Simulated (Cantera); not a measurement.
# Thermal oxidation and active oxidation of silicon: Si + CO2 + H2

Feed: 1 mol Si, a varied amount of CO2, 53 mol H2, at 2.55 Torr.

These are equilibrium values from Cantera (NASA tables, ideal gas, pure condensed phases), not measurements of a reactor. Candidate condensed phases: C, C6H6, C7H8, C8H18, H2O, Si, SiC, SiO2; 123 gas species. Mutual solubility and eutectic melting of coexisting phases are not modelled. The tables hold silica as quartz up to 1696 K and as liquid above; real silica turns to tridymite and cristobalite and melts near 1996 K. The numbers say what is thermodynamically allowed, not how fast it happens.

Stable condensed phases:

```
T in K \ n(CO2) in mol
         0.046 0.068   0.1  0.15  0.23  0.34  0.51  0.77   1.2   1.7
   2075      A     A     A     A     A     A     A     A     A     A
   2000      B     B     B     C     C     C     C     A     A     A
   1925      B     B     B     B     B     C     C     C     A     A
   1850      B     B     B     B     B     B     C     C     A     A
   1775      B     B     B     B     B     B     C     C     A     A
   1700      B     B     B     B     B     B     C     C     A     D
   1625      B     B     B     B     B     B     C     C     D     D
   1550      B     B     B     B     B     B     C     C     D     D
   1475      B     B     B     B     B     B     C     C     D     D
   1400      B     B     B     B     B     B     E     E     E     E
   1325      B     B     B     F     F     F     E     E     E     E
   1250      F     F     F     F     F     F     E     E     E     E
```

A: gas only; B: Si + SiC; C: SiC; D: SiO2; E: SiC + SiO2; F: Si + SiC + SiO2.
